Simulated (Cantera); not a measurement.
A perfectly stirred reactor is fed with C2H6 : O2 : N2 = 0.0026 : 0.057 : 1 (molar parts), equivalence ratio 0.16, at 11300 Torr; it is held at 1175 K, and followed from long to short residence time.

Model: GRI-Mech 3.0 (53 species, 325 reactions), integrated in Cantera. The pressure lies above the range GRI-Mech 3.0 was tuned for (to about 10 atm).

Task: Predict: x(C2H6) at τ = 15.0 s; x(O2) at τ = 15.0 s; x(CH3) at τ = 15.0 s; x(C2H6) at τ = 50.0 ms; x(O2) at τ = 50.0 ms; x(CH3) at τ = 50.0 ms.

Result: 
```json
{
  "x(C2H6) at τ = 15.0 s": "9.91e-7",
  "x(O2) at τ = 15.0 s": "0.0452",
  "x(CH3) at τ = 15.0 s": "3.85e-9",
  "x(C2H6) at τ = 50.0 ms": "4.27e-5",
  "x(O2) at τ = 50.0 ms": "0.0464",
  "x(CH3) at τ = 50.0 ms": "1.73e-7"
}
```
